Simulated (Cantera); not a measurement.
What does this Cantera script print?

```python
import numpy as np
import cantera as ct

gas_names = """
    H HNO HNO2 HNO3 HO2 H2 H2O H2O2 N NH NH2 NH3 NH2OH NO NO2 NO3 N2 N2H2 N2H4 N2O O OH O2 O3 Si SiH
    SiH2 SiH3 SiH4 SiN SiO SiO2 Si2 Si2N Si3
""".split()
cond_names = """
    H2O(s) H2O(L) Si(cr) Si(L) SiO2(Lqz) SiO2(hqz) SiO2(L) Si2N2O(s) Si3N4(a)
""".split()


# ... load() reads the species with a 1 bar reference pressure and builds the phases ...
atoms = {
    'Si2H6': {'Si': 2, 'H': 6},
    'NO': {'N': 1, 'O': 1},
}
top_T = {'Si2N2O(s)': 2100, 'Si3N4(a)': 2400}  # K; cautious upper limits of use, not melting points


# ... equilibrate(T, P, feed) seeds the gas with the atoms and calls Mixture.equilibrate('TP', solver="vcs", rtol=1e-11, max_steps=5000) ...
results = []
P = 1000  # Pa
for T in [975, 1075, 1175, 1275, 1375, 1475, 1575, 1675, 1775, 1875, 1975, 2075]:
    for m in [0.19, 0.35, 0.65, 1.2, 2.2, 4.1, 7.6, 14, 26]:
        feed = {'Si2H6': 1, 'NO': m}  # mol
        mix = equilibrate(T, P, feed)
        results.append((T, P, feed, dict(zip(mix.species_names, mix.species_moles))))

for T, P, feed, n in results:
    print(f"{T:7g} {feed['NO']:10.4g}  " + (" + ".join(c for c in cond_names if n.get(c, 0) > 1e-12) or "gas only"))
```

It prints:

```
    975       0.19  Si(cr) + SiO2(hqz) + Si2N2O(s)
    975       0.35  Si(cr) + SiO2(hqz) + Si2N2O(s)
    975       0.65  Si(cr) + SiO2(hqz) + Si2N2O(s)
    975        1.2  Si(cr) + SiO2(hqz) + Si2N2O(s)
    975        2.2  SiO2(hqz) + Si2N2O(s)
    975        4.1  SiO2(hqz)
    975        7.6  SiO2(hqz)
    975         14  SiO2(hqz)
    975         26  SiO2(hqz)
   1075       0.19  Si(cr) + SiO2(hqz) + Si2N2O(s)
   1075       0.35  Si(cr) + SiO2(hqz) + Si2N2O(s)
   1075       0.65  Si(cr) + SiO2(hqz) + Si2N2O(s)
   1075        1.2  Si(cr) + SiO2(hqz) + Si2N2O(s)
   1075        2.2  SiO2(hqz) + Si2N2O(s)
   1075        4.1  SiO2(hqz)
   1075        7.6  SiO2(hqz)
   1075         14  SiO2(hqz)
   1075         26  SiO2(hqz)
   1175       0.19  Si(cr) + SiO2(hqz) + Si2N2O(s)
   1175       0.35  Si(cr) + SiO2(hqz) + Si2N2O(s)
   1175       0.65  Si(cr) + SiO2(hqz) + Si2N2O(s)
   1175        1.2  Si(cr) + SiO2(hqz) + Si2N2O(s)
   1175        2.2  SiO2(hqz) + Si2N2O(s)
   1175        4.1  SiO2(hqz)
   1175        7.6  SiO2(hqz)
   1175         14  SiO2(hqz)
   1175         26  SiO2(hqz)
   1275       0.19  Si(cr) + SiO2(hqz) + Si2N2O(s)
   1275       0.35  Si(cr) + SiO2(hqz) + Si2N2O(s)
   1275       0.65  Si(cr) + SiO2(hqz) + Si2N2O(s)
   1275        1.2  Si(cr) + SiO2(hqz) + Si2N2O(s)
   1275        2.2  SiO2(hqz) + Si2N2O(s)
   1275        4.1  SiO2(hqz)
   1275        7.6  SiO2(hqz)
   1275         14  SiO2(hqz)
   1275         26  SiO2(hqz)
   1375       0.19  Si(cr) + SiO2(hqz) + Si2N2O(s)
   1375       0.35  Si(cr) + SiO2(hqz) + Si2N2O(s)
   1375       0.65  Si(cr) + SiO2(hqz) + Si2N2O(s)
   1375        1.2  Si(cr) + SiO2(hqz) + Si2N2O(s)
   1375        2.2  SiO2(hqz) + Si2N2O(s)
   1375        4.1  SiO2(hqz)
   1375        7.6  SiO2(hqz)
   1375         14  SiO2(hqz)
   1375         26  SiO2(hqz)
   1475       0.19  Si(cr) + Si2N2O(s)
   1475       0.35  Si(cr) + SiO2(hqz) + Si2N2O(s)
   1475       0.65  Si(cr) + SiO2(hqz) + Si2N2O(s)
   1475        1.2  Si(cr) + SiO2(hqz) + Si2N2O(s)
   1475        2.2  SiO2(hqz) + Si2N2O(s)
   1475        4.1  SiO2(hqz)
   1475        7.6  SiO2(hqz)
   1475         14  SiO2(hqz)
   1475         26  SiO2(hqz)
   1575       0.19  Si(cr) + Si2N2O(s)
   1575       0.35  Si(cr) + Si2N2O(s)
   1575       0.65  Si(cr) + Si2N2O(s)
   1575        1.2  Si(cr) + Si2N2O(s)
   1575        2.2  SiO2(hqz) + Si2N2O(s)
   1575        4.1  SiO2(hqz)
   1575        7.6  SiO2(hqz)
   1575         14  SiO2(hqz)
   1575         26  SiO2(hqz)
   1675       0.19  Si(cr) + Si2N2O(s)
   1675       0.35  Si(cr) + Si2N2O(s)
   1675       0.65  Si(cr) + Si2N2O(s)
   1675        1.2  Si(cr) + Si2N2O(s)
   1675        2.2  SiO2(hqz) + Si2N2O(s)
   1675        4.1  SiO2(hqz)
   1675        7.6  SiO2(hqz)
   1675         14  SiO2(hqz)
   1675         26  SiO2(hqz)
   1775       0.19  Si(L)
   1775       0.35  Si(L)
   1775       0.65  Si(L) + Si2N2O(s)
   1775        1.2  Si(L) + Si2N2O(s)
   1775        2.2  SiO2(L)
   1775        4.1  SiO2(L)
   1775        7.6  SiO2(L)
   1775         14  SiO2(L)
   1775         26  SiO2(L)
   1875       0.19  Si(L)
   1875       0.35  Si(L)
   1875       0.65  Si(L)
   1875        1.2  Si(L)
   1875        2.2  SiO2(L)
   1875        4.1  SiO2(L)
   1875        7.6  SiO2(L)
   1875         14  SiO2(L)
   1875         26  SiO2(L)
   1975       0.19  Si(L)
   1975       0.35  Si(L)
   1975       0.65  Si(L)
   1975        1.2  Si(L)
   1975        2.2  SiO2(L)
   1975        4.1  SiO2(L)
   1975        7.6  SiO2(L)
   1975         14  SiO2(L)
   1975         26  SiO2(L)
   2075       0.19  Si(L)
   2075       0.35  Si(L)
   2075       0.65  Si(L)
   2075        1.2  Si(L)
   2075        2.2  SiO2(L)
   2075        4.1  SiO2(L)
   2075        7.6  SiO2(L)
   2075         14  SiO2(L)
   2075         26  SiO2(L)
```

Equilibrium computed with Cantera from the NASA thermochemical tables; the gas is ideal and each condensed phase is pure. The feed counts by its element totals alone. Mutual solubility and eutectic melting of coexisting phases are not modelled. The tables hold silica as quartz up to 1696 K and as liquid above; real silica turns to tridymite and cristobalite and melts near 1996 K.
